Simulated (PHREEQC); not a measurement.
LiOH is added in steps, without added water, to 1 kg of water holding 0.00069 mol/kgw H3AsO3, at 28 °C. The system is closed to oxygen. CO2 from the air is kept out. No solid was allowed to form.

Base run: PHREEQC, ion-association model, wateq4f.dat. Each further column changes one thing. The table gives pH.

| LiOH added (mol) | base | H3AsO3 from 0.00069 to 0.000621 mol/kgw | H3AsO3 from 0.00069 to 6.9e-05 mol/kgw | H3AsO3 replaced by NaAsO2 at the same molality | solids may form |
|---|---|---|---|---|---|
| 0 | 6.13 | 6.15 | [?] | [?] | 6.13 |
| 0.0002125 | 8.72 | 8.79 | [?] | [?] | 8.72 |
| 0.0003188 | 8.99 | 9.07 | 10.30 | 10.43 | 8.99 |
| 0.0005313 | 9.49 | 9.62 | 10.56 | 10.63 | 9.49 |
| 0.0006375 | 9.75 | 9.89 | 10.65 | 10.70 | 9.75 |
| 0.00085 | 10.21 | 10.31 | [?] | 10.82 | 10.21 |
| 0.001063 | 10.49 | 10.55 | 10.88 | 10.91 | 10.49 |
| 0.001169 | 10.58 | 10.64 | 10.93 | 10.95 | 10.58 |
| 0.001381 | 10.73 | 10.77 | 11.00 | 11.02 | 10.73 |
| 0.001488 | 10.79 | 10.83 | 11.04 | 11.05 | 10.79 |
| 0.0017 | 10.89 | 10.92 | 11.10 | 11.11 | 10.89 |

Problem. What belongs in the gaps?

Solution. 
- 0, H3AsO3 from 0.00069 to 6.9e-05 mol/kgw: 6.59
- 0, H3AsO3 replaced by NaAsO2 at the same molality: 9.88
- 0.0002125, H3AsO3 from 0.00069 to 6.9e-05 mol/kgw: 10.07
- 0.0002125, H3AsO3 replaced by NaAsO2 at the same molality: 10.29
- 0.00085, H3AsO3 from 0.00069 to 6.9e-05 mol/kgw: 10.78

 Solids allowed in the column 'solids may form': Arsenolite.
